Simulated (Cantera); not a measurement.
Mixture: C2H4 : O2 : N2 = 1 : 3 : 20.4 (molar parts), at 10.0 bar, adiabatic and at constant pressure. Ignition delay is the time to a rise of 400 K.

Model: GRI-Mech 3.0 (53 species, 325 reactions), integrated in Cantera. GRI-Mech 3.0 was tuned for natural gas; its chemistry of ethylene as a main component is partial and can be far from experiment.

**Question.** Predict: delay at 1050 K; delay at 1200 K; delay at 1350 K; delay at 1500 K; apparent activation energy between 1425 and 1575 K.

**Answer.** 
| Item | Result |
|---|---|
| delay at 1050 K | 51.6 ms |
| delay at 1200 K | 1.24 ms |
| delay at 1350 K | 42.9 µs |
| delay at 1500 K | 7.69 µs |
| apparent activation energy between 1425 and 1575 K | 130 kJ/mol |
